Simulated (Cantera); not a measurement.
Gas activation for diamond growth

An isothermal, constant-pressure homogeneous reactor starts with 0.403 % CH₄, 98.2 % H₂, 0.825 % CO₂, 0.560 % N₂, at 2925 K and 100.0 Torr.

Computed with Cantera and GRI-Mech 3.0 (53 species, 325 reactions).

| t (s) | x CH₄ | x H₂ | x CO₂ | x C₂H | x CH₂CO | x CH₂O | x C₂H₂ |
|---|---|---|---|---|---|---|---|
| 2.00e-5 | 0.00343 | 0.974 | 0.00754 | 2.35e-9 | 1.39e-9 | 9.62e-8 | 1.84e-6 |
| 6.44e-5 | 0.00265 | 0.954 | 0.00353 | 2.07e-7 | 2.87e-8 | 2.34e-7 | 5.48e-5 |
| 0.000207 | 0.00104 | 0.922 | 1.66e-5 | 6.79e-6 | 1.66e-7 | 3.01e-7 | 0.000753 |
| 0.000668 | 0.000132 | 0.888 | 9.05e-6 | 1.78e-5 | 2.28e-7 | 8.44e-8 | 0.00116 |
| 0.00215 | 1.61e-5 | 0.834 | 7.44e-6 | 5.95e-6 | 3.41e-8 | 1.96e-8 | 0.000222 |
| 0.00692 | 8.20e-11 | 0.743 | 6.54e-6 | 2.40e-12 | <1e-12 | 6.08e-10 | 4.89e-11 |
| 0.0223 | 1.70e-11 | 0.696 | 6.39e-6 | <1e-12 | <1e-12 | 3.95e-10 | <1e-12 |
| 0.0718 | 1.63e-11 | 0.695 | 6.38e-6 | <1e-12 | <1e-12 | 3.90e-10 | <1e-12 |
| 0.231 | 1.63e-11 | 0.695 | 6.38e-6 | <1e-12 | <1e-12 | 3.90e-10 | <1e-12 |
| 0.744 | 1.63e-11 | 0.695 | 6.38e-6 | <1e-12 | <1e-12 | 3.90e-10 | <1e-12 |
| 2.40 | 1.63e-11 | 0.695 | 6.38e-6 | <1e-12 | <1e-12 | 3.90e-10 | <1e-12 |
| 7.72 | 1.63e-11 | 0.695 | 6.38e-6 | <1e-12 | <1e-12 | 3.90e-10 | <1e-12 |
| 24.8 | 1.63e-11 | 0.695 | 6.38e-6 | <1e-12 | <1e-12 | 3.90e-10 | <1e-12 |
| 80.0 | 1.63e-11 | 0.695 | 6.38e-6 | <1e-12 | <1e-12 | 3.90e-10 | <1e-12 |
x: mole fraction; the columns are a selection and need not sum to one.

Equilibrium at this temperature and pressure: CH₄ 1.68e-11, H₂ 0.695, CO₂ 6.38e-6, C₂H <1e-12, CH₂CO <1e-12, CH₂O 3.90e-10, C₂H₂ <1e-12 (gas phase only).
